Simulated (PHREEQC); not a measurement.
1.1 g of hydrous ferric oxide (600 m²/g; 0.2 weak and 0.005 strong sites per Fe, Dzombak-Morel constants, diffuse double layer) in 1 kg of water with 0.05 mol/kgw of an inert sodium salt and 0.00025 mol CdCl2 and 4.4e-05 mol BaCl2, at 25 °C; the pH is set by adding NaOH or the inert anion's acid. O2 is buffered at 0.21 atm. The system is closed to CO2. Nothing may precipitate in this run.

The series has 13 steps of pH, from 3 to 11.

Equilibrium calculation in PHREEQC: ion-association model, wateq4f.dat.

Near which pH is half of the Cd sorbed, and on which side is more sorbed?

Near pH 6.8, with more sorbed at higher pH.

Near which pH is half of the Ba sorbed, and on which side is more sorbed?

Near pH 9.2, with more sorbed at higher pH.

The oxide is taken as insoluble; below pH 4 it would dissolve.
